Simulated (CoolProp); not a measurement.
The fluid at 298.15 K and 0.00559 MPa is compressed adiabatically to 0.0286 MPa with isentropic efficiency 0.8. The same conditions are run with several fluids, on thermodynamics alone (safety and materials aside).

Computed with CoolProp (reference Helmholtz-energy equation of state of each fluid (dimethyl carbonate: Zhou 2011; R1123: Akasaka 2020; R125: Lemmon 2005; R11: Jacobsen 1992)).

### Question
Rank dimethyl carbonate, R1123, R125, R11 by work (kJ/kg), highest first.

### Answer
R1123 (67.8), dimethyl carbonate (59.5), R125 (45.2), R11 (40.0)

```json
[
 {"fluid": "dimethyl carbonate", "final temperature (K)": "346.5", "final density (kg/m³)": "0.903"},
 {"fluid": "R1123", "final temperature (K)": "373.3", "final density (kg/m³)": "0.757"},
 {"fluid": "R125", "final temperature (K)": "352.8", "final density (kg/m³)": "1.17"},
 {"fluid": "R11", "final temperature (K)": "365.4", "final density (kg/m³)": "1.30"}
]
```
